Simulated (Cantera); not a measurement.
An isothermal, constant-pressure homogeneous reactor starts with 37.8 % CH₄, 53.0 % CO₂, 8.70 % H₂, 0.492 % N₂, at 2125 K and 550000 Pa.

Computed with Cantera and GRI-Mech 3.0 (53 species, 325 reactions).

x: mole fraction; the columns are a selection and need not sum to one.

```csv
t (s),x CH₄,x CO₂,x H₂,x O₂,x OH,x CH₃
0.000500,0.0127,0.0668,0.249,2.80e-8,[?],0.000807
0.00126,0.00996,0.0460,0.303,1.42e-8,[?],0.000560
0.00316,0.00644,0.0302,0.356,6.91e-9,[?],0.000329
0.00793,0.00304,0.0208,0.392,3.71e-9,[?],0.000147
0.0199,0.000598,0.0172,0.408,2.68e-9,2.13e-5,2.81e-5
0.0501,1.70e-6,0.0168,0.410,2.59e-9,2.09e-5,7.99e-8
0.126,3.02e-7,0.0168,0.410,2.59e-9,2.09e-5,1.42e-8
0.316,3.02e-7,0.0168,0.410,2.59e-9,2.09e-5,1.42e-8
0.795,3.02e-7,0.0168,0.410,2.59e-9,2.09e-5,1.42e-8
2.00,3.02e-7,0.0168,0.410,2.59e-9,2.09e-5,1.42e-8
5.02,3.02e-7,0.0168,0.410,2.59e-9,2.09e-5,1.42e-8
12.6,3.02e-7,0.0168,0.410,2.59e-9,2.09e-5,1.42e-8
31.7,3.02e-7,0.0168,0.410,2.59e-9,2.09e-5,1.42e-8
79.6,3.02e-7,0.0168,0.410,2.59e-9,2.09e-5,1.42e-8
200,3.02e-7,0.0168,0.410,2.59e-9,2.09e-5,1.42e-8
```

Problem. Some entries are withheld; supply them.

Solution. 
- 0.000500, x OH: 8.71e-5
- 0.00126, x OH: 5.88e-5
- 0.00316, x OH: 3.79e-5
- 0.00793, x OH: 2.58e-5
